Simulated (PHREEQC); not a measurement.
Dissolve 0.22 mol Mg(NO3)2 and 0.0043 mol Ag2SO4 per kg of water at 60 °C. Closed to the air; pH follows from the charge balance.

Equilibrium calculation in PHREEQC: ion-association model, wateq4f.dat.

Each row changes one thing in this solution. Precipitation was switched off in this run.

```
case                            pH  MgOH+ (mol/kgw)  SI of Brucite (Mg(OH)2)
----------------------------  ----  ---------------  -----------------------
as made                       5.71          2.60e-6                    -4.58
Ag2SO4 left out               5.70          2.58e-6                    -4.59
temperature from 60 to 45 °C  5.95          1.48e-6                    -4.93
diluted 10-fold with water    6.08          8.55e-7                    -4.62
diluted 5-fold with water     5.99          1.18e-6                    -4.59
temperature from 60 to 75 °C  5.50          4.34e-6                    -4.26
```

Constants without temperature data keep their 25 °C values here.
